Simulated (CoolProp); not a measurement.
A single-stage vapour-compression cycle with the fluid: evaporating at 193.15 K (dew point), condensing at 244.15 K (bubble point), superheat 10 K, subcooling 0 K, compressor efficiency 0.65, no pressure losses. The same conditions are run with several fluids, on thermodynamics alone (safety and materials aside).

Model: reference Helmholtz-energy equation of state of each fluid (C2F6 (R116): Lemmon 2006; propane: Lemmon 2009; R13: Platzer 1990; CHF3 (R23): Penoncello 2003; R125: Lemmon 2005; carbonyl sulfide: Lemmon 2006), in CoolProp. The equations of Platzer and Polt are older, rougher fits.

### Question
Rank C2F6 (R116), propane, R13, CHF3 (R23), R125, carbonyl sulfide by cooling COP, highest first.

### Answer
propane (2.01), R125 (1.94), carbonyl sulfide (1.91), R13 (1.85), CHF3 (R23) (1.83), C2F6 (R116) (1.73)

| fluid | pressure ratio | discharge temperature (K) | refrigerating effect (kJ/kg) | volumetric capacity (kJ/m³) |
|---|---|---|---|---|
| C2F6 (R116) | 8.63 | 273.5 | 72.1 | 557 |
| propane | 13.4 | 324.3 | 363 | 125 |
| R13 | 7.95 | 307.5 | 105 | 738 |
| CHF3 (R23) | 9.16 | 347.2 | 177 | 867 |
| R125 | 15.4 | 300.6 | 130 | 144 |
| carbonyl sulfide | 12.3 | 411.1 | 274 | 195 |
